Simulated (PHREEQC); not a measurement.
Predominance of Cd at 25 °C: total Cd 0.0002 mol/kgw, in an inert sodium salt; pH is set by adding NaOH or an inert acid, and the ionic strength runs from 0.011 to 0.54 mol/kgw over the map. No CO2 enters from the air. The second axis is log10 of total C(4) in mol/kgw; Cd is present as Cd, under 0.21 atm of O2. The run lets Cd(OH)2, Otavite precipitate or redissolve, and no other solid.  Each point names the form that holds most of the Cd.

The numbers come from PHREEQC with the ion-association model, wateq4f.dat.

```
log total C(4) | pH from 4 to 13 in steps of 0.56
    -1 | B B A A A A A A A A A A A A C C C
 -1.42 | B B B A A A A A A A A A A A C C C
 -1.83 | B B B A A A A A A A A A A A C C C
 -2.25 | B B B A A A A A A A A A A A C C C
 -2.67 | B B B B A A A A A A A A A A C C C
 -3.08 | B B B B A A A A A A A A A C C C C
  -3.5 | B B B B B A A A A A A A A C C C C
 -3.92 | B B B B B B A A A A A A C C C C C
 -4.33 | B B B B B B B B B C C C C C C C C
 -4.75 | B B B B B B B B B C C C C C C C C
 -5.17 | B B B B B B B B B C C C C C C C C
 -5.58 | B B B B B B B B B C C C C C C C C
    -6 | B B B B B B B B B C C C C C C C C
```

Key: A = Otavite (solid), B = Cd+2, C = Cd(OH)2 (solid).

Phases and species missing from the database can't appear, and slow reactions may keep a real system off this map.
